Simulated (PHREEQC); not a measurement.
Part of a PHREEQC output (ion-association model, phreeqc.dat) (species under 1e-09 mol/kgw left out):

```
Initial solution 1.

-----------------------------Solution composition------------------------------

	Elements           Molality       Moles

	C(4)              1.681e-03   1.681e-03  Equilibrium with CO2(g)
	N(5)              1.050e-01   1.050e-01
	Pb                1.500e-02   1.500e-02

----------------------------Description of solution----------------------------

                                       pH  =   1.215      Charge balance
                                       pe  =   4.000
    Specific Conductance (µS/cm,  57°C)  = 51580
                        Density (g/cm³)  =   0.99131
                               Volume (L)  =   1.01862
                        Activity of water  =   0.997
                 Ionic strength (mol/kgw)  =   1.102e-01
                       Mass of water (kg)  =   1.000e+00
                 Total alkalinity (eq/kg)  =  -7.500e-02
                       Total CO2 (mol/kg)  =   1.681e-03
                       Temperature (°C)  =  57.00
                  Electrical balance (eq)  =   4.619e-13
 Percent error, 100*(Cat-|An|)/(Cat+|An|)  =   0.00
                               Iterations  =  12
                                  Total H  = 1.110874e+02
                                  Total O  = 5.582458e+01

----------------------------Distribution of species----------------------------

                                               Log       Log       Log    mole V
   Species          Molality    Activity  Molality  Activity     Gamma  cm³/mol

   H+              7.500e-02   6.094e-02    -1.125    -1.215    -0.090      0.00
   H2O             5.551e+01   9.967e-01     1.744    -0.001     0.000     18.30
C(4)          1.681e-03
   CO2             1.681e-03   1.724e-03    -2.774    -2.763     0.011     36.03
   (CO2)2          1.283e-07   1.316e-07    -6.892    -6.881     0.011     72.06
   PbHCO3+         5.201e-08   3.970e-08    -7.284    -7.401    -0.117     (0)
   HCO3-           1.886e-08   1.455e-08    -7.725    -7.837    -0.113     26.35
N(5)          1.050e-01
   NO3-            1.001e-01   7.334e-02    -0.999    -1.135    -0.135     31.81
   PbNO3+          4.883e-03   3.727e-03    -2.311    -2.429    -0.117     (0)
Pb            1.500e-02
   Pb+2            1.012e-02   3.436e-03    -1.995    -2.464    -0.469    -15.15
   PbNO3+          4.883e-03   3.727e-03    -2.311    -2.429    -0.117     (0)
   PbHCO3+         5.201e-08   3.970e-08    -7.284    -7.401    -0.117     (0)
   PbOH+           1.435e-09   1.096e-09    -8.843    -8.960    -0.117     (0)

------------------------------Saturation indices-------------------------------

  Phase               SI** log IAP   log K(330 K,   1 atm)

  Cerussite        -6.45    -19.24  -12.78  PbCO3
  CO2(g)           -1.00     -2.76   -1.76  CO2	 Pressure   0.1 atm, phi 1.000
  H2(g)           -10.57    -13.71   -3.14  H2
  H2O(g)           -0.77     -0.00    0.77  H2O
  O2(g)           -52.59    -55.65   -3.06  O2
  Pb(OH)2          -7.19     -0.04    7.16  Pb(OH)2

**For a gas, SI = log10(fugacity). Fugacity = pressure * phi / 1 atm.
  For ideal gases, phi = 1.
```

Problem. What share of the N does its main species hold, and what mean charge does dissolved N carry?

Solution. NO3- holds 95 % of the N; over all its species the charge per N is -0.91.

No solid was allowed to form. At this temperature some constants are extrapolated from 25 °C, and those without enthalpy data are left unchanged. Rows of some solids may be left out of the saturation table. The pe isn't typed and stays at its default of 4, so the indices of metals, sulfur and redox gases mean little. The printed conductance leaves out ions that have no diffusion coefficient in the database. Solids whose constants lack an enthalpy keep their 25 °C log K in the table.
